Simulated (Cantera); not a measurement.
## Stirred combustor or abatement burner

A perfectly stirred reactor is fed with 10.3 % CH4, 5.13 % H2, 17.8 % O2, 66.8 % N2, equivalence ratio 1.3, at 1.01 bar; it is adiabatic with a 800 K inlet, and is followed from long to short residence time, starting on the burning branch (τ in s: 0.029, 0.014, 0.0065, 0.0031, 0.0015, 0.00071, 0.00034, 0.00016, 7.7e-05, 3.7e-05, 1.8e-05, 8.4e-06, 4e-06).

Detailed kinetics in Cantera: GRI-Mech 3.0 (53 species, 325 reactions).

```csv
τ (s),T (K),x CH4,x H2,x O2,x C2H4,x CO2,x CH2CO,x H2O2
0.029,2408,8.26e-6,0.0467,0.000540,1.29e-9,0.0413,7.34e-9,3.00e-8
0.014,2397,1.36e-5,0.0469,0.000732,3.43e-9,0.0411,1.25e-8,3.63e-8
0.0065,2379,2.23e-5,0.0471,0.00106,8.53e-9,0.0409,2.07e-8,4.57e-8
0.0031,2355,3.58e-5,0.0475,0.00156,1.93e-8,0.0405,3.30e-8,5.73e-8
0.0015,2326,5.84e-5,0.0480,0.00225,4.30e-8,0.0401,5.35e-8,7.13e-8
0.00071,2290,0.000101,0.0486,0.00325,1.04e-7,0.0394,9.58e-8,8.84e-8
0.00034,2251,0.000183,0.0494,0.00460,2.77e-7,0.0383,1.97e-7,1.09e-7
0.00016,2208,0.000361,0.0502,0.00664,9.00e-7,0.0366,5.09e-7,1.35e-7
7.7e-5,2163,0.000772,0.0514,0.0101,3.58e-6,0.0333,1.66e-6,1.75e-7
3.7e-5,2089,0.00208,0.0545,0.0184,2.30e-5,0.0264,8.41e-6,2.99e-7
1.8e-5,800,0.103,0.0513,0.178,<1e-12,<1e-12,<1e-12,<1e-12
8.4e-6,800,0.103,0.0513,0.178,<1e-12,<1e-12,<1e-12,<1e-12
4.0e-6,800,0.103,0.0513,0.178,<1e-12,<1e-12,<1e-12,<1e-12
```
x: mole fraction; the columns are a selection and need not sum to one.
